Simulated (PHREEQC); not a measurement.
Make-up at 25 °C: 0.0057 mol MgCl2 and 0.3 mol NaHCO3 per kg of water. Closed to the air; pH follows from the charge balance.

Equilibrium calculation in PHREEQC: ion-association model, wateq4f.dat.

**Question.** Give the saturation index SI = log(IAP/K) of Halite (NaCl), Magnesite (MgCO3), Natron (Na2CO3:10H2O), Brucite (Mg(OH)2), before anything precipitates. Which could form?

**Answer.** Halite -4.39; Magnesite +1.74; Natron -3.33; Brucite -4.26. Supersaturated: Magnesite. (pH 7.84.)

A positive SI says that a solid can form, not how fast.
